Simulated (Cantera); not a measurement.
Silicon oxide and oxynitride deposition: SiH₂Cl₂ + H₂O + H₂ + N₂O

A closed system holds: 1 mol SiH₂Cl₂, 0.2 mol H₂O, a varied amount of H₂, 0.16 mol N₂O, at 100000 Pa.

These are equilibrium values from Cantera (NASA tables, ideal gas, pure condensed phases), not measurements of a reactor. Candidate condensed phases: H₂O, NH₄Cl, Si, SiO₂, Si₂N₂O, Si₃N₄; 47 gas species. Mutual solubility and eutectic melting of coexisting phases are not modelled. The tables' values for SiCl₃ are old estimates. The tables hold silica as quartz up to 1696 K and as liquid above; real silica turns to tridymite and cristobalite and melts near 1996 K. Gases not in the tables: Si(OH)₄. Rates play no part.

Question: Map the stable condensed phases over T = 600, 750, 900, 1050, 1200, 1350, 1500, 1650, 1800, 1950, 2100 K and n(H₂) in mol = 4.2, 6.4, 9.8, 15, 23, 34, 52, 80.

Answer: 
```
T in K \ n(H₂) in mol
         4.2 6.4 9.8  15  23  34  52  80
   2100    A   A   A   A   A   A   A   A
   1950    B   B   B   A   A   A   A   A
   1800    C   B   B   B   B   B   B   B
   1650    D   D   D   D   D   B   B   B
   1500    D   D   D   D   D   D   D   D
   1350    D   D   D   D   D   D   D   D
   1200    D   D   D   D   D   D   D   D
   1050    D   D   D   D   D   D   D   D
    900    D   D   D   D   D   D   D   D
    750    D   D   D   D   E   E   E   E
    600    D   D   D   E   E   E   E   E
```
A: Si; B: Si + Si₂N₂O; C: Si₂N₂O; D: Si + SiO₂ + Si₂N₂O; E: SiO₂ + Si₂N₂O.
